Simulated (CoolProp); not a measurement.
The fluid at 298.15 K and 0.301 MPa is throttled through a valve to 0.12 MPa with no heat exchange. The same conditions are run with several fluids, on thermodynamics alone (safety and materials aside).

The numbers come from the reference Helmholtz-energy equation of state of each fluid (cyclohexane: Zhou 2014; m-xylene: Zhou 2012; R365MFC: Lemmon 2016; isopentane: Lemmon 2006; acetone: Lemmon 2006) in CoolProp.

```json
[
 {"fluid": "cyclohexane", "final density (kg/m³)": "774"},
 {"fluid": "m-xylene", "final density (kg/m³)": "…"},
 {"fluid": "R365MFC", "final density (kg/m³)": "…"},
 {"fluid": "isopentane", "final density (kg/m³)": "615"},
 {"fluid": "acetone", "final density (kg/m³)": "…"}
]
```

Problem. Complete the blanks.

Solution. 
- m-xylene, final density (kg/m³): 860
- R365MFC, final density (kg/m³): 1260
- acetone, final density (kg/m³): 785
